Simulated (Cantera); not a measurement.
A perfectly stirred reactor is fed with 4.29 % C₂H₄, 20.1 % O₂, 75.6 % N₂, equivalence ratio 0.64, at 1600000 Pa; it is adiabatic with a 573 K inlet, and is followed from long to short residence time, starting on the burning branch (τ in s: 0.073, 0.03, 0.012, 0.005, 0.002, 0.00083, 0.00034, 0.00014, 5.6e-05, 2.3e-05, 9.4e-06).

Detailed kinetics in Cantera: GRI-Mech 3.0 (53 species, 325 reactions). GRI-Mech 3.0 was tuned for natural gas; its chemistry of ethylene as a main component is partial and can be far from experiment. The pressure lies above the range GRI-Mech 3.0 was tuned for (to about 10 atm).

Q: Predict: blow-out, bracketed by the residence times tried; x(C₂H₄) at τ = 73.0 ms; x(O₂) at τ = 73.0 ms; x(O) at τ = 73.0 ms; x(CH₃) at τ = 73.0 ms; x(N₂O) at τ = 73.0 ms; x(C₂H₄) at τ = 0.830 ms; x(O₂) at τ = 0.830 ms; x(O) at τ = 0.830 ms; x(CH₃) at τ = 0.830 ms; x(N₂O) at τ = 0.830 ms.

A: blow-out, bracketed by the residence times tried: burning at 23.0 µs, out at 9.40 µs
x(C₂H₄) at τ = 73.0 ms: 4.94e-7
x(O₂) at τ = 73.0 ms: 0.0717
x(O) at τ = 73.0 ms: 9.73e-5
x(CH₃) at τ = 73.0 ms: 2.49e-8
x(N₂O) at τ = 73.0 ms: 1.29e-6
x(C₂H₄) at τ = 0.830 ms: 2.44e-5
x(O₂) at τ = 0.830 ms: 0.0730
x(O) at τ = 0.830 ms: 0.000272
x(CH₃) at τ = 0.830 ms: 1.67e-6
x(N₂O) at τ = 0.830 ms: 2.78e-6
